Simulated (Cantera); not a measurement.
**Fe + H2S + N2 + CO2 (metals in furnace atmospheres)**

Input: 1 mol Fe, a varied amount of H2S, 40 mol N2, 0.034 mol CO2, held at 0.000970 bar.

These are equilibrium values from Cantera (NASA tables, ideal gas, pure condensed phases), not measurements of a reactor. Candidate condensed phases: C, C6H6, C7H8, C8H18, Fe, Fe(CO)5, FeO, Fe(OH)2, Fe(OH)3, FeS, FeSO4, FeS2, Fe2O3, Fe2(SO4)3, Fe3O4, H2O, H2SO4, S; 154 gas species. Metal and sulfide melt together well below either melting point, which pure phases cannot show. Mutual solubility and eutectic melting of coexisting phases are not modelled. FeS: taken at fixed stoichiometry. The numbers say what is thermodynamically allowed, not how fast it happens.

Stable condensed phases:

```
T in K \ n(H2S) in mol
         0.58 0.67 0.77 0.88    1  1.2  1.3  1.5  1.8    2  2.4  2.7
   1998     A    A    A    A    A    A    A    A    A    A    A    A
   1848     A    A    A    A    A    A    A    A    A    A    A    A
   1698     B    B    B    B    B    B    B    B    B    B    B    B
   1548     B    B    B    B    B    B    B    B    B    B    B    B
   1398     C    C    C    C    C    C    D    D    D    D    D    D
   1248     C    C    C    C    C    D    D    D    D    D    D    D
   1098     C    C    C    C    C    D    D    D    D    D    D    D
    948     C    C    C    C    C    D    D    D    D    D    D    D
    798     C    C    C    C    C    D    D    D    D    D    D    D
```

A: gas only; B: Fe; C: Fe + FeS; D: FeS.
